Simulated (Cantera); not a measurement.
Input (Python, Cantera) and output of one run.

```python
import numpy as np
import cantera as ct

gas_names = """
    F FO FO2 F2 F2O FS2F,fluorodisu N NF NF2 NF3 NO NO2 NO3 N2 N2O O O2 O3 S SF SF2 SF3 SF4 SF5 SF6 SN
    SO SOF2 SO2 SO2F2 SO3 S2 S2F2,thiothiony S2O S8
""".split()
cond_names = """
    S(cr1) S(cr2) S(L)
""".split()


# ... load() reads the species with a 1 bar reference pressure and builds the phases ...
atoms = {
    'NF3': {'N': 1, 'F': 3},
    'SO2': {'S': 1, 'O': 2},
    'N2': {'N': 2},
}
top_T = {}  # K; cautious upper limits of use, not melting points


# ... equilibrate(T, P, feed) seeds the gas with the atoms and calls Mixture.equilibrate('TP', solver="vcs", rtol=1e-11, max_steps=5000) ...
results = []
feed = {'NF3': 1, 'SO2': 0.57, 'N2': 7.3}  # mol
T = 2748.15  # K
P = 10000  # Pa
mix = equilibrate(T, P, feed)
results.append((T, P, feed, dict(zip(mix.species_names, mix.species_moles))))
print(gas.report(threshold=1e-06))
for i in range(1, mix.n_phases):
    print(f"{mix.phase(i).name:16s} {mix.phase_moles(i):12.5e} mol")
```

Result:

```
       temperature   2748.2 K
          pressure   10000 Pa
           density   0.011777 kg/m^3
  mean mol. weight   26.909 kg/kmol
   phase of matter   gas

                          1 kg             1 kmol
                     ---------------   ---------------
          enthalpy         3.491e+06        9.3939e+07  J
   internal energy        2.6418e+06         7.109e+07  J
           entropy             10346        2.7841e+05  J/K
    Gibbs function       -2.4942e+07       -6.7118e+08  J
 heat capacity c_p            1232.7             33170  J/K
 heat capacity c_v            923.67             24855  J/K

                      mass frac. Y      mole frac. X     chem. pot. / RT
                     ---------------   ---------------   ---------------
                 F           0.18223           0.25811           -22.757
                FO        6.2345e-06        4.7937e-06           -41.411
                F2        2.7266e-06         1.931e-06           -45.513
                 N        3.1906e-06        6.1296e-06           -15.381
                NO          0.006095          0.005466           -34.035
                N2           0.69746           0.66995           -30.761
                 O         0.0065939          0.011091           -18.655
                O2         0.0075158         0.0063205            -37.31
                 S         0.0044708         0.0037525           -19.512
                SF         0.0010059        0.00053013           -42.269
               SF2        9.0654e-05        3.4821e-05           -65.025
                SN        1.1678e-05        6.8214e-06           -34.893
                SO          0.035897            0.0201           -38.167
              SOF2        1.2809e-05        4.0052e-06            -83.68
               SO2          0.058327          0.024502           -56.821
                S2        0.00026173        0.00010984           -39.024
               S2O        1.1884e-05        3.9915e-06           -57.679
     [  +18 minor]        3.5073e-06        1.4849e-06

S(L)              0.00000e+00 mol
```

These are equilibrium values from Cantera (NASA tables, ideal gas, pure condensed phases), not measurements of a reactor.
